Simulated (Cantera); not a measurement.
Input (Python, Cantera):

```python
import numpy as np
import cantera as ct

gas = ct.Solution("gri30.yaml")
gas.TPX = 1475, 100000, {'CH4': 1, 'O2': 1.25, 'N2': 4.7, 'H2': 0.12}
reactor = ct.IdealGasReactor(gas, energy="on", clone=False)
net = ct.ReactorNet([reactor])
net.rtol, net.atol = 1e-08, 1e-16
show = ['CH4', 'O2', 'NO', 'CH3', 'CO', 'H2O2', 'CH2O']
times = np.geomspace(2e-06, 3, 12)

steps = ct.SolutionArray(gas, extra=["t"])
rows = []
print(f"{'t/s':>10s}{'T/K':>9s}{'P/Pa':>11s}" + "".join(f"{s:>11s}" for s in show))
for t in times:
    while net.time < t:
        t_next = net.step()
        steps.append(gas.state, t=t_next)
    rows.append([np.interp(t, steps.t, y) for y in (steps.T, steps.P, *steps(*show).X.T)])
    print(f"{t:10.3e}{rows[-1][0]:9.1f}{rows[-1][1]:11.4g}" + "".join(f"{x:11.3e}" for x in rows[-1][2:]))
rate = np.gradient(steps.T, steps.t)
print("integrator steps:", len(steps.t))
if steps.T.max() > steps.T[0] + 200:
    print(f"time of steepest temperature rise: {steps.t[rate.argmax()]:.4e} s")
gas.TPX = 1475, 100000, {'CH4': 1, 'O2': 1.25, 'N2': 4.7, 'H2': 0.12}
gas.equilibrate("UV")
print(f"equilibrium (UV): T = {gas.T:.1f} K  " + "  ".join(f"{s} {gas[s].X[0]:.3e}" for s in show))
```

It prints:

```
       t/s      T/K       P/Pa        CH4         O2         NO        CH3         CO       H2O2       CH2O
 2.000e-06   1475.0      1e+05  1.414e-01  1.768e-01  2.860e-17  3.064e-07  4.975e-13  1.434e-09  1.324e-09
 7.286e-06   1475.0      1e+05  1.414e-01  1.768e-01  1.929e-16  1.260e-06  1.757e-11  1.499e-08  2.106e-08
 2.654e-05   1475.0      1e+05  1.414e-01  1.768e-01  1.470e-15  5.825e-06  9.295e-10  1.000e-07  3.581e-07
 9.670e-05   1475.0      1e+05  1.414e-01  1.768e-01  2.341e-14  4.262e-05  1.202e-07  3.116e-07  9.210e-06
 3.523e-04   1479.4  1.003e+05  1.402e-01  1.761e-01  1.015e-12  3.433e-04  5.997e-05  7.290e-07  3.236e-04
 1.283e-03   2875.6  2.199e+05  2.617e-12  9.058e-04  1.284e-03  9.771e-12  1.032e-01  9.599e-08  9.012e-09
 4.675e-03   2870.8  2.196e+05  2.713e-12  8.613e-04  2.249e-03  9.965e-12  1.033e-01  9.253e-08  9.063e-09
 1.703e-02   2870.8  2.196e+05  2.713e-12  8.613e-04  2.249e-03  9.965e-12  1.033e-01  9.253e-08  9.063e-09
 6.205e-02   2870.8  2.196e+05  2.713e-12  8.613e-04  2.249e-03  9.965e-12  1.033e-01  9.253e-08  9.063e-09
 2.260e-01   2870.8  2.196e+05  2.713e-12  8.613e-04  2.249e-03  9.965e-12  1.033e-01  9.253e-08  9.063e-09
 8.235e-01   2870.8  2.196e+05  2.713e-12  8.613e-04  2.249e-03  9.965e-12  1.033e-01  9.253e-08  9.063e-09
 3.000e+00   2870.8  2.196e+05  2.713e-12  8.613e-04  2.249e-03  9.965e-12  1.033e-01  9.253e-08  9.063e-09
integrator steps: 2017
time of steepest temperature rise: 9.8521e-04 s
equilibrium (UV): T = 2870.8 K  CH4 3.144e-12  O2 8.613e-04  NO 2.249e-03  CH3 1.155e-11  CO 1.033e-01  H2O2 9.253e-08  CH2O 9.063e-09
```

Computed with Cantera and GRI-Mech 3.0 (53 species, 325 reactions).
